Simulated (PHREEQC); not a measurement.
PHREEQC input (Pitzer model, pitzer.dat):

```
SOLUTION 1
  temp 20
  units mol/kgw
  pH 7 charge
  S(6) 0.49
  Cl 0.341
  Fe 0.16
  Na 0.021
END
```

Output (species under 1e-08 mol/kgw left out):

```
Initial solution 1.

-----------------------------Solution composition------------------------------

	Elements           Molality       Moles

	Cl                3.410e-01   3.410e-01
	Fe                1.600e-01   1.600e-01
	Na                2.100e-02   2.100e-02
	S(6)              4.900e-01   4.900e-01

----------------------------Description of solution----------------------------

                                       pH  =   0.240      Charge balance
                                       pe  =   4.000
    Specific Conductance (µS/cm,  20°C)  = 159349
                        Density (g/cm³)  =   1.04731
                               Volume (L)  =   1.02125
                        Activity of water  =   0.972
                 Ionic strength (mol/kgw)  =   1.338e+00
                       Mass of water (kg)  =   1.000e+00
                 Total alkalinity (eq/kg)  =  -9.800e-01
                       Temperature (°C)  =  20.00
                  Electrical balance (eq)  =   2.201e-09
 Percent error, 100*(Cat-|An|)/(Cat+|An|)  =   0.00
                               Iterations  =  21
                         Gamma iterations  =   5
                      Osmotic coefficient  =   0.92471
                         Density of water  =   0.99820
                                  Total H  = 1.119924e+02
                                  Total O  = 5.746622e+01

----------------------------Distribution of species----------------------------

                                                    MacInnes  MacInnes
                                MacInnes       Log       Log       Log    mole V
   Species          Molality    Activity  Molality  Activity     Gamma  cm³/mol

   H+              6.635e-01   5.753e-01    -0.178    -0.240    -0.062      0.00
   H2O             5.551e+01   9.725e-01     1.744    -0.012     0.000     18.05
Cl            3.410e-01
   Cl-             3.410e-01   1.999e-01    -0.467    -0.699    -0.232     18.89
Fe            1.600e-01
   Fe+2            1.600e-01   5.110e-02    -0.796    -1.292    -0.496    -20.54
Na            2.100e-02
   Na+             2.100e-02   1.660e-02    -1.678    -1.780    -0.102     -0.35
S(6)          4.900e-01
   HSO4-           3.165e-01   2.504e-01    -0.500    -0.601    -0.102     40.83
   SO4-2           1.735e-01   5.243e-03    -0.761    -2.280    -1.520     19.47

------------------------------Saturation indices-------------------------------

  Phase               SI** log IAP   log K(293 K,   1 atm)

  H2O(g)           -1.65     -0.01    1.63  H2O
  Halite           -4.05     -2.48    1.57  NaCl
  Mirabilite       -4.50     -5.96   -1.46  Na2SO4:10H2O
  Thenardite       -5.56     -5.84   -0.28  Na2SO4

**For a gas, SI = log10(fugacity). Fugacity = pressure * phi / 1 atm.
  For ideal gases, phi = 1.
```

This is a speciation only: nothing precipitates in the calculation. In brines, pH and single-ion activities rest on the MacInnes convention. Rows of some solids may be left out of the saturation table. The pe isn't typed and stays at its default of 4, so the indices of metals, sulfur and redox gases mean little.
